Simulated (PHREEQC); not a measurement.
PHREEQC input (ion-association model, phreeqc.dat):

```
SOLUTION 1
  temp 25
  units mg/kgw
  pH 3.83
  pe 9
  Na 228
  K 14.9
  Ca 26.1
  Mg 27.5
  Cl 60.5
  S(6) 584 as SO4
  Cu(2) 8.84
END
```

Output (species under 1e-12 mol/kgw left out):

```
Initial solution 1.

-----------------------------Solution composition------------------------------

	Elements           Molality       Moles

	Ca                6.512e-04   6.512e-04
	Cl                1.706e-03   1.706e-03
	Cu(2)             1.391e-04   1.391e-04
	K                 3.811e-04   3.811e-04
	Mg                1.131e-03   1.131e-03
	Na                9.917e-03   9.917e-03
	S(6)              6.079e-03   6.079e-03

----------------------------Description of solution----------------------------

                                       pH  =   3.830
                                       pe  =   9.000
    Specific Conductance (µS/cm,  25°C)  = 1481
                        Density (g/cm³)  =   0.99791
                               Volume (L)  =   1.00305
                        Activity of water  =   1.000
                 Ionic strength (mol/kgw)  =   1.952e-02
                       Mass of water (kg)  =   1.000e+00
                 Total alkalinity (eq/kg)  =  -2.177e-04
                       Temperature (°C)  =  25.00
                  Electrical balance (eq)  =   4.940e-04
 Percent error, 100*(Cat-|An|)/(Cat+|An|)  =   1.93
                               Iterations  =   4
                                  Total H  = 1.110127e+02
                                  Total O  = 5.553053e+01

----------------------------Distribution of species----------------------------

                                               Log       Log       Log    mole V
   Species          Molality    Activity  Molality  Activity     Gamma  cm³/mol

   H+              1.661e-04   1.479e-04    -3.780    -3.830    -0.050      0.00
   OH-             7.880e-11   6.841e-11   -10.103   -10.165    -0.061     -3.99
   H2O             5.551e+01   9.997e-01     1.744    -0.000     0.000     18.07
Ca            6.512e-04
   Ca+2            4.910e-04   2.900e-04    -3.309    -3.538    -0.229    -17.82
   CaSO4           1.601e-04   1.608e-04    -3.796    -3.794     0.002      7.50
   CaHSO4+         1.793e-07   1.563e-07    -6.746    -6.806    -0.060     (0)
Cl            1.706e-03
   Cl-             1.706e-03   1.483e-03    -2.768    -2.829    -0.061     18.18
   CuCl+           2.760e-07   2.403e-07    -6.559    -6.619    -0.060      0.74
   CuCl2           1.906e-10   1.914e-10    -9.720    -9.718     0.002     31.02
Cu(2)         1.391e-04
   Cu+2            1.007e-04   6.019e-05    -3.997    -4.221    -0.224    -26.30
   CuSO4           3.814e-05   3.831e-05    -4.419    -4.417     0.002     13.09
   CuCl+           2.760e-07   2.403e-07    -6.559    -6.619    -0.060      0.74
   CuOH+           4.673e-09   4.068e-09    -8.330    -8.391    -0.060     (0)
   CuCl2           1.906e-10   1.914e-10    -9.720    -9.718     0.002     31.02
   Cu(OH)2         5.718e-11   5.744e-11   -10.243   -10.241     0.002     (0)
   Cu2(OH)2+2      1.253e-11   7.240e-12   -10.902   -11.140    -0.238     (0)
K             3.811e-04
   K+              3.730e-04   3.240e-04    -3.428    -3.489    -0.061      9.10
   KSO4-           8.095e-06   7.097e-06    -5.092    -5.149    -0.057     34.21
Mg            1.131e-03
   Mg+2            7.884e-04   4.710e-04    -3.103    -3.327    -0.224    -21.51
   MgSO4           3.427e-04   3.442e-04    -3.465    -3.463     0.002      5.84
   MgOH+           1.312e-11   1.156e-11   -10.882   -10.937    -0.055     (0)
Na            9.917e-03
   Na+             9.765e-03   8.536e-03    -2.010    -2.069    -0.058     -1.32
   NaSO4-          1.521e-04   1.334e-04    -3.818    -3.875    -0.057     14.68
S(6)          6.079e-03
   SO4-2           5.327e-03   3.118e-03    -2.274    -2.506    -0.233     14.92
   MgSO4           3.427e-04   3.442e-04    -3.465    -3.463     0.002      5.84
   CaSO4           1.601e-04   1.608e-04    -3.796    -3.794     0.002      7.50
   NaSO4-          1.521e-04   1.334e-04    -3.818    -3.875    -0.057     14.68
   HSO4-           5.142e-05   4.483e-05    -4.289    -4.348    -0.060     40.38
   CuSO4           3.814e-05   3.831e-05    -4.419    -4.417     0.002     13.09
   KSO4-           8.095e-06   7.097e-06    -5.092    -5.149    -0.057     34.21
   CaHSO4+         1.793e-07   1.563e-07    -6.746    -6.806    -0.060     (0)

------------------------------Saturation indices-------------------------------

  Phase               SI** log IAP   log K(298 K,   1 atm)

  Gypsum           -1.46     -6.04   -4.58  CaSO4:2H2O
  H2(g)           -25.71    -28.81   -3.10  H2
  H2O(g)           -1.50     -0.00    1.50  H2O
  Halite           -6.47     -4.90    1.57  NaCl
  O2(g)           -31.87    -34.76   -2.89  O2
  Sylvite          -7.22     -6.32    0.90  KCl

**For a gas, SI = log10(fugacity). Fugacity = pressure * phi / 1 atm.
  For ideal gases, phi = 1.
```

This is a speciation only: nothing precipitates in the calculation. Complexes and solids missing from the database can't appear. Rows of some solids may be left out of the saturation table.
